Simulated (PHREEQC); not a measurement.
PHREEQC input (ion-association model, phreeqc.dat):

```
SOLUTION 1
  temp 25
  units mol/kgw
  pH 7 charge
  Ca 0.00026
  P 0.00025
END
```

Output (species under 1e-12 mol/kgw left out):

```
Initial solution 1.

-----------------------------Solution composition------------------------------

	Elements           Molality       Moles

	Ca                2.600e-04   2.600e-04
	P                 2.500e-04   2.500e-04

----------------------------Description of solution----------------------------

                                       pH  =   8.669      Charge balance
                                       pe  =   4.000
    Specific Conductance (µS/cm,  25°C)  = 46
                        Density (g/cm³)  =   0.99708
                               Volume (L)  =   1.00296
                        Activity of water  =   1.000
                 Ionic strength (mol/kgw)  =   8.625e-04
                       Mass of water (kg)  =   1.000e+00
                 Total alkalinity (eq/kg)  =   2.700e-04
                       Temperature (°C)  =  25.00
                  Electrical balance (eq)  =  -2.432e-14
 Percent error, 100*(Cat-|An|)/(Cat+|An|)  =  -0.00
                               Iterations  =   8
                                  Total H  = 1.110127e+02
                                  Total O  = 5.550722e+01

----------------------------Distribution of species----------------------------

                                               Log       Log       Log    mole V
   Species          Molality    Activity  Molality  Activity     Gamma  cm³/mol

   OH-             4.878e-06   4.718e-06    -5.312    -5.326    -0.014     -4.11
   H+              2.214e-09   2.145e-09    -8.655    -8.669    -0.014      0.00
   H2O             5.551e+01   1.000e+00     1.744    -0.000     0.000     18.07
Ca            2.600e-04
   Ca+2            2.197e-04   1.927e-04    -3.658    -3.715    -0.057    -18.15
   CaPO4-          2.145e-05   2.076e-05    -4.669    -4.683    -0.014     (0)
   CaHPO4          1.882e-05   1.882e-05    -4.725    -4.725     0.000     (0)
   CaH2PO4+        3.136e-08   3.035e-08    -7.504    -7.518    -0.014     (0)
   CaOH+           1.541e-08   1.490e-08    -7.812    -7.827    -0.014     (0)
P             2.500e-04
   HPO4-2          2.033e-04   1.782e-04    -3.692    -3.749    -0.057      6.70
   CaPO4-          2.145e-05   2.076e-05    -4.669    -4.683    -0.014     (0)
   CaHPO4          1.882e-05   1.882e-05    -4.725    -4.725     0.000     (0)
   H2PO4-          6.363e-06   6.158e-06    -5.196    -5.211    -0.014     33.21
   PO4-3           5.050e-08   3.745e-08    -7.297    -7.427    -0.130    -23.26
   CaH2PO4+        3.136e-08   3.035e-08    -7.504    -7.518    -0.014     (0)
   H3PO4           1.945e-12   1.945e-12   -11.711   -11.711     0.000     47.41

------------------------------Saturation indices-------------------------------

  Phase               SI** log IAP   log K(298 K,   1 atm)

  H2(g)           -25.39    -28.49   -3.10  H2
  H2O(g)           -1.50     -0.00    1.50  H2O
  Hydroxyapatite    8.27      4.85   -3.42  Ca5(PO4)3OH
  O2(g)           -32.51    -35.41   -2.89  O2

**For a gas, SI = log10(fugacity). Fugacity = pressure * phi / 1 atm.
  For ideal gases, phi = 1.
```

Precipitation was switched off in this run. Saturation is exceeded, for instance for Hydroxyapatite; the values hold only as long as no solid forms. Rows of some solids may be left out of the saturation table. The pe isn't typed and stays at its default of 4, so the indices of metals, sulfur and redox gases mean little. The printed conductance leaves out ions that have no diffusion coefficient in the database.
